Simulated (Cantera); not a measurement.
## Silicon carbide growth: SiH2Cl2 + C3H8 + H2

A closed system holds: 1 mol SiH2Cl2, 0.084 mol C3H8, 3.8 mol H2.

Cantera equilibrium calculation (NASA polynomials, part measured and part estimated; ideal gas, pure solids and liquids). Candidate condensed phases: C, C6H6, C7H8, C8H18, Si, SiC; 109 gas species. Mutual solubility and eutectic melting of coexisting phases are not modelled. The tables' values for SiCl3 are old estimates. Kinetics and transport are ignored.

Stable condensed phases:

```
T in K \ P in Pa
            100    240    560   1300   3200   7500  18000  42000 100000
   2173       A      A      A      B      B      B      B      B      B
   2123       A      A      B      B      B      B      B      B      B
   2073       A      A      B      B      B      B      B      B      B
   2023       A      B      B      B      B      B      B      B      B
   1973       B      B      B      B      B      B      B      B      B
   1923       B      B      B      B      B      B      B      B      B
   1873       B      B      B      B      B      B      B      B      B
   1823       B      B      B      B      B      B      B      B      B
   1773       B      B      B      B      B      B      B      B      B
```

A: SiC; B: Si + SiC.
